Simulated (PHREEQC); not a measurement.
NaOH is added in steps, without added water, to 1 kg of water holding 29 mmol/kgw HCl, 13 mmol/kgw CuSO4 and 12 mmol/kgw MgSO4, at 20 °C. Oxygen is held at 0.21 atm. CO2 from the air is kept out. The run lets Brucite, Cu(OH)2, Brochantite, Antlerite, Atacamite, Halite, Mirabilite, Epsomite, Chalcanthite precipitate or redissolve, and no other solid.

Base run: PHREEQC, ion-association model, wateq4f.dat. Each further column changes one thing. The table gives pH.

```json
[
 {"NaOH added (mol)": "0", "base": "1.76", "0.016 mol/kgw Ba(NO3)2 added": "1.67", "MgSO4 from 0.012 to 0.024 mol/kgw": "[?]", "diluted 10-fold with water": "2.62", "no solid may form": "1.76"},
 {"NaOH added (mol)": "0.0087", "base": "1.93", "0.016 mol/kgw Ba(NO3)2 added": "1.83", "MgSO4 from 0.012 to 0.024 mol/kgw": "1.98", "diluted 10-fold with water": "11.05", "no solid may form": "1.93"},
 {"NaOH added (mol)": "0.01305", "base": "2.04", "0.016 mol/kgw Ba(NO3)2 added": "1.94", "MgSO4 from 0.012 to 0.024 mol/kgw": "2.09", "diluted 10-fold with water": "11.83", "no solid may form": "2.04"},
 {"NaOH added (mol)": "0.02175", "base": "2.40", "0.016 mol/kgw Ba(NO3)2 added": "2.29", "MgSO4 from 0.012 to 0.024 mol/kgw": "2.45", "diluted 10-fold with water": "12.24", "no solid may form": "2.40"},
 {"NaOH added (mol)": "0.0261", "base": "2.81", "0.016 mol/kgw Ba(NO3)2 added": "2.69", "MgSO4 from 0.012 to 0.024 mol/kgw": "2.86", "diluted 10-fold with water": "12.36", "no solid may form": "2.81"},
 {"NaOH added (mol)": "0.0348", "base": "4.60", "0.016 mol/kgw Ba(NO3)2 added": "4.65", "MgSO4 from 0.012 to 0.024 mol/kgw": "4.61", "diluted 10-fold with water": "12.52", "no solid may form": "6.48"},
 {"NaOH added (mol)": "0.03915", "base": "4.75", "0.016 mol/kgw Ba(NO3)2 added": "4.81", "MgSO4 from 0.012 to 0.024 mol/kgw": "4.77", "diluted 10-fold with water": "12.58", "no solid may form": "6.86"},
 {"NaOH added (mol)": "0.04785", "base": "5.54", "0.016 mol/kgw Ba(NO3)2 added": "5.56", "MgSO4 from 0.012 to 0.024 mol/kgw": "5.57", "diluted 10-fold with water": "12.68", "no solid may form": "7.68"},
 {"NaOH added (mol)": "0.0522", "base": "8.91", "0.016 mol/kgw Ba(NO3)2 added": "8.65", "MgSO4 from 0.012 to 0.024 mol/kgw": "[?]", "diluted 10-fold with water": "12.72", "no solid may form": "8.08"},
 {"NaOH added (mol)": "0.0609", "base": "9.91", "0.016 mol/kgw Ba(NO3)2 added": "9.84", "MgSO4 from 0.012 to 0.024 mol/kgw": "9.75", "diluted 10-fold with water": "12.79", "no solid may form": "11.54"},
 {"NaOH added (mol)": "0.06525", "base": "9.97", "0.016 mol/kgw Ba(NO3)2 added": "9.90", "MgSO4 from 0.012 to 0.024 mol/kgw": "9.78", "diluted 10-fold with water": "12.83", "no solid may form": "11.80"},
 {"NaOH added (mol)": "0.07395", "base": "10.19", "0.016 mol/kgw Ba(NO3)2 added": "10.12", "MgSO4 from 0.012 to 0.024 mol/kgw": "9.84", "diluted 10-fold with water": "12.88", "no solid may form": "12.09"},
 {"NaOH added (mol)": "0.0783", "base": "10.55", "0.016 mol/kgw Ba(NO3)2 added": "10.49", "MgSO4 from 0.012 to 0.024 mol/kgw": "9.87", "diluted 10-fold with water": "12.91", "no solid may form": "12.19"},
 {"NaOH added (mol)": "0.087", "base": "11.95", "0.016 mol/kgw Ba(NO3)2 added": "[?]", "MgSO4 from 0.012 to 0.024 mol/kgw": "9.97", "diluted 10-fold with water": "12.95", "no solid may form": "12.34"}
]
```

### Question
Fill in the missing entries.

### Answer

- 0, MgSO4 from 0.012 to 0.024 mol/kgw: 1.81
- 0.0522, MgSO4 from 0.012 to 0.024 mol/kgw: 8.96
- 0.087, 0.016 mol/kgw Ba(NO3)2 added: 11.96

The database's constant for dissolved Cu(OH)2 is higher than later reviews accept. In at least one series the solution becomes supersaturated in solids that the run did not let form, among them Brucite, Cu(OH)2, Brochantite, Antlerite, Atacamite. Solids allowed in the column '0.016 mol/kgw Ba(NO3)2 added': Barite, Brucite, Cu(OH)2, Brochantite, Antlerite, Atacamite, Cu2(OH)3NO3, Halite, Mirabilite, Epsomite, Chalcanthite.
